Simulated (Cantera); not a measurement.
A freely propagating, adiabatic, planar premixed flame of 4.52 % C2H6, 20.0 % O2, 75.5 % N2, unburnt at 548 K and 13000 Pa; mixture-averaged transport, grid criteria slope 0.08 and curve 0.16, no radiation.

Cantera simulation using GRI-Mech 3.0 (53 species, 325 reactions); the numbers are that mechanism's predictions, not measurements. Burning velocities carry a grid error of a few per cent, more on coarse grids.

**Question.** Predict: laminar burning velocity; thermal thickness; peak x(O); peak x(CH2CO); peak x(C2H4); peak x(HCN).

**Answer.** 
| Property | Result |
|---|---|
| laminar burning velocity | 131 cm/s |
| thermal thickness | 2.07 mm |
| peak x(O) | 0.00938 |
| peak x(CH2CO) | 0.000630 |
| peak x(C2H4) | 0.00376 |
| peak x(HCN) | 1.10e-6 |
